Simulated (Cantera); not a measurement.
**Gas-phase reforming**

An isothermal, constant-pressure homogeneous reactor starts with 38.2 % CH₄, 19.8 % H₂O, 42.0 % H₂, at 2175 K and 5.00 bar.

Detailed kinetics in Cantera: GRI-Mech 3.0 (53 species, 325 reactions). GRI-Mech 3.0 stops at C3 and has no aromatics, soot or wall deposition, so with more carbon than oxygen in the feed, carbon stays in small species such as C2H2 where larger ones or solid carbon would form.

| t (s) | x CH₄ | x H₂O | x H₂ | x CH₂CO | x H₂O₂ | x C₂H₂ |
|---|---|---|---|---|---|---|
| 3.00e-6 | 0.314 | 0.192 | 0.458 | 2.43e-6 | 1.58e-10 | 0.00590 |
| 1.30e-5 | 0.190 | 0.171 | 0.561 | 4.21e-5 | 1.23e-10 | 0.0558 |
| 5.62e-5 | 0.0763 | 0.148 | 0.659 | 6.90e-5 | 9.11e-11 | 0.103 |
| 0.000243 | 0.0256 | 0.123 | 0.712 | 6.39e-5 | 6.49e-11 | 0.114 |
| 0.00105 | 0.0144 | 0.0770 | 0.752 | 3.43e-5 | 2.47e-11 | 0.0938 |
| 0.00456 | 0.00825 | 0.0212 | 0.794 | 7.45e-6 | 1.75e-12 | 0.0655 |
| 0.0197 | 0.00510 | 0.000453 | 0.811 | 7.35e-7 | <1e-12 | 0.0552 |
| 0.0854 | 0.00501 | 5.63e-6 | 0.811 | 6.08e-7 | <1e-12 | 0.0550 |
| 0.370 | 0.00501 | 5.63e-6 | 0.811 | 6.08e-7 | <1e-12 | 0.0550 |
| 1.60 | 0.00501 | 5.63e-6 | 0.811 | 6.08e-7 | <1e-12 | 0.0550 |
| 6.93 | 0.00501 | 5.63e-6 | 0.811 | 6.08e-7 | <1e-12 | 0.0550 |
| 30.0 | 0.00501 | 5.63e-6 | 0.811 | 6.08e-7 | <1e-12 | 0.0550 |
x: mole fraction; the columns are a selection and need not sum to one.

Equilibrium at this temperature and pressure: CH₄ 0.00501, H₂O 5.68e-6, H₂ 0.811, CH₂CO 6.08e-7, H₂O₂ <1e-12, C₂H₂ 0.0550 (gas phase only).
